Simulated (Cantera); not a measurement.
# Adiabatic ignition

An adiabatic, constant-pressure homogeneous reactor starts with C2H4 : O2 : N2 = 1 : 1.88 : 7.05 (molar parts), equivalence ratio 1.6, at 1175 K and 3750 Torr.

Cantera simulation using GRI-Mech 3.0 (53 species, 325 reactions); the numbers are that mechanism's predictions, not measurements. GRI-Mech 3.0 was tuned for natural gas; its chemistry of ethylene as a main component is partial and can be far from experiment.

```json
[
 {"t (s)": "7.00e-6", "T (K)": "1175", "x C2H4": "0.101", "x O2": "0.189", "x HCN": "<1e-12", "x CH2O": "2.80e-12", "x CO": "6.75e-12"},
 {"t (s)": "3.25e-5", "T (K)": "1175", "x C2H4": "0.101", "x O2": "0.189", "x HCN": "<1e-12", "x CH2O": "2.08e-11", "x CO": "4.88e-11"},
 {"t (s)": "0.000151", "T (K)": "1175", "x C2H4": "0.101", "x O2": "0.189", "x HCN": "<1e-12", "x CH2O": "2.56e-10", "x CO": "5.74e-10"},
 {"t (s)": "0.000700", "T (K)": "1175", "x C2H4": "0.101", "x O2": "0.189", "x HCN": "<1e-12", "x CH2O": "1.47e-8", "x CO": "3.26e-8"},
 {"t (s)": "0.00325", "T (K)": "2764", "x C2H4": "<1e-12", "x O2": "0.000257", "x HCN": "1.49e-7", "x CH2O": "1.71e-8", "x CO": "0.141"},
 {"t (s)": "0.0151", "T (K)": "2764", "x C2H4": "<1e-12", "x O2": "0.000257", "x HCN": "1.51e-7", "x CH2O": "1.71e-8", "x CO": "0.141"},
 {"t (s)": "0.0700", "T (K)": "2764", "x C2H4": "<1e-12", "x O2": "0.000257", "x HCN": "1.51e-7", "x CH2O": "1.71e-8", "x CO": "0.141"},
 {"t (s)": "0.325", "T (K)": "2764", "x C2H4": "<1e-12", "x O2": "0.000257", "x HCN": "1.51e-7", "x CH2O": "1.71e-8", "x CO": "0.141"},
 {"t (s)": "1.51", "T (K)": "2764", "x C2H4": "<1e-12", "x O2": "0.000257", "x HCN": "1.51e-7", "x CH2O": "1.71e-8", "x CO": "0.141"},
 {"t (s)": "7.00", "T (K)": "2764", "x C2H4": "<1e-12", "x O2": "0.000257", "x HCN": "1.51e-7", "x CH2O": "1.71e-8", "x CO": "0.141"}
]
```
x: mole fraction; the columns are a selection and need not sum to one.

| Quantity | Value |
|---|---|
| time of steepest temperature rise | 1.58 ms |
| temperature at 7.00 s | 2764 K |
| equilibrium temperature | 2764 K |
| x(C2H4) at 7.00 s | <1e-12 (gas-phase equilibrium <1e-12) |
| x(O2) at 7.00 s | 0.000257 (gas-phase equilibrium 0.000257) |
| x(HCN) at 7.00 s | 1.51e-7 (gas-phase equilibrium 1.51e-7) |
